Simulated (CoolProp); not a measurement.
A simple Rankine cycle with R1234ze(E): condensing at 311.15 K, boiler at 2.85 MPa, turbine inlet 385.2 K, turbine efficiency 0.75, pump efficiency 0.7, no recuperator. Each further row changes one setting.

Values from CoolProp's reference Helmholtz-energy equation of state, Thol 2016.

```tsv
case	thermal efficiency (%)	net work (kJ/kg)	heat in (kJ/kg)	turbine exit temperature (K)	volume ratio over the turbine
as stated	8.9	…	200	336.4	4.62
turbine inlet 405.2 K	9.1	20.7	228	360.9	…
condensing temperature 303.15 K	10.1	21.3	212	330.5	5.83
boiler pressure 1.99 MPa	7.1	15.4	216	…	…
turbine efficiency 0.65	7.5	15.1	200	339.1	4.68
```

### Question
Complete the blanks.

### Answer

- as stated, net work (kJ/kg): 17.8
- turbine inlet 405.2 K, volume ratio over the turbine: 4.31
- boiler pressure 1.99 MPa, turbine exit temperature (K): 354.2
- boiler pressure 1.99 MPa, volume ratio over the turbine: 2.90
